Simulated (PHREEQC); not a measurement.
Predominance of Ag at 25 °C: total Ag 0.0003 mol/kgw, S(6) 0.00018, in an inert sodium salt; pH is set by adding NaOH or an inert acid, and the ionic strength runs from 0.011 to 0.15 mol/kgw over the map. No CO2 enters from the air. The second axis is pe, inside the stability field of water, with full redox equilibrium. Only these solids could form: Ag2O, Ag2SO4, Acanthite, AgMetal.  Each point names the form that holds most of the Ag.

All values are PHREEQC results (ion-association model, wateq4f.dat), not measurements.

Question: Which form predominates at each of these points? (1) pH 2, pe 2 (Eh 0.12 V); (2) pH 2, pe 6.5 (Eh 0.38 V); (3) pH 1, pe 15.5 (Eh 0.92 V); (4) pH 1, pe 2 (Eh 0.12 V); (5) pH 2, pe 12.5 (Eh 0.74 V); (6) pH 6, pe 8 (Eh 0.47 V).

Answer: (1) Acanthite (solid); (2) AgMetal (solid); (3) Ag+; (4) Acanthite (solid); (5) Ag+; (6) AgMetal (solid).

Phases and species missing from the database can't appear, and slow reactions may keep a real system off this map.
